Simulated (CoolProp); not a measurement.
A single-stage vapour-compression cycle with the fluid: evaporating at 309.15 K (dew point), condensing at 369.15 K (bubble point), superheat 8 K, subcooling 2 K, compressor efficiency 0.7, no pressure losses. The same conditions are run with several fluids, on thermodynamics alone (safety and materials aside).

Computed with CoolProp (reference Helmholtz-energy equation of state of each fluid (isobutane: Bücker 2006; n-butane: Bücker 2006; CF3OCH3 (HFE-143m): Akasaka 2012; sulfur dioxide: Gao 2016; R152A: Outcalt 1996; 1-butene: Lemmon 2005)).

```
fluid               cooling COP  pressure ratio  discharge temperature (K)  refrigerating effect (kJ/kg)  volumetric capacity (kJ/m³)
------------------  -----------  --------------  -------------------------  ----------------------------  ---------------------------
isobutane                  2.28            3.86                      376.2                           171                         2030
n-butane                   2.48            4.17                      376.5                           207                         1690
CF3OCH3 (HFE-143m)         1.89            3.92                      385.8                          76.1                         2720
sulfur dioxide             2.78            4.58                      469.0                           264                         3890
R152A                      2.28            3.97                      400.8                           153                         3700
1-butene                   2.52            4.04                      383.1                           212                         2050
```
